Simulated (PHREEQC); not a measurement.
Make-up at 25 °C: 29 mmol/kgw HCl, 0.057 mmol/kgw Al2(SO4)3 and 0.082 mmol/kgw MnSO4. Closed to the air; pH follows from the charge balance.

Model: ion-association model, wateq4f.dat, run in PHREEQC.

Each row changes one thing in this solution. No solid was allowed to form.

```tsv
case	pH	ionic strength (mol/kgw)	HSO4- (mol/kgw)	Al+3 (mol/kgw)	SO4-2 (mol/kgw)	Mn+2 (mol/kgw)	SI of Gibbsite (Al(OH)3)	SI of Boehmite (AlOOH)
as made	1.60	0.0298	0.000149	0.000108	9.75e-5	7.67e-5	-7.81	-8.28
Al2(SO4)3 from 5.7e-05 to 1.14e-05 mol/kgw	1.60	0.0293	___	2.22e-5	4.55e-5	7.68e-5	-8.50	-8.97
HCl left out	4.56	0.000946	5.31e-7	6.13e-5	0.000221	7.96e-5	+1.24	+0.76
0.005 mol/kgw Ba(OH)2 added	1.78	___	9.16e-5	0.000108	9.48e-5	___	-7.27	-7.75
HCl from 0.029 to 0.145 mol/kgw	0.93	0.146	0.000210	0.000113	4.22e-5	6.76e-5	-10.09	-10.57
HCl from 0.029 to 0.0058 mol/kgw	2.27	0.00673	6.64e-5	9.46e-5	0.000166	7.95e-5	-5.61	-6.09
Al2(SO4)3 from 5.7e-05 to 2.85e-05 mol/kgw	1.60	0.0295	1.00e-4	5.49e-5	6.52e-5	7.68e-5	-8.10	-8.58
diluted 2-fold with water	1.89	0.0149	5.78e-5	5.39e-5	6.55e-5	___	-7.13	-7.61
Al2(SO4)3 from 5.7e-05 to 0.000285 mol/kgw	1.60	0.0320	0.000504	0.000478	0.000339	7.59e-5	-7.15	-7.63
```

Problem. What belongs in the gaps?

Solution. 
- Al2(SO4)3 from 5.7e-05 to 1.14e-05 mol/kgw, HSO4- (mol/kgw): 6.99e-5
- 0.005 mol/kgw Ba(OH)2 added, ionic strength (mol/kgw): 0.0347
- 0.005 mol/kgw Ba(OH)2 added, Mn+2 (mol/kgw): 7.69e-5
- diluted 2-fold with water, Mn+2 (mol/kgw): 3.94e-5

Some of these states are supersaturated (in Basaluminite, Boehmite (slow to form), Barite, for instance).
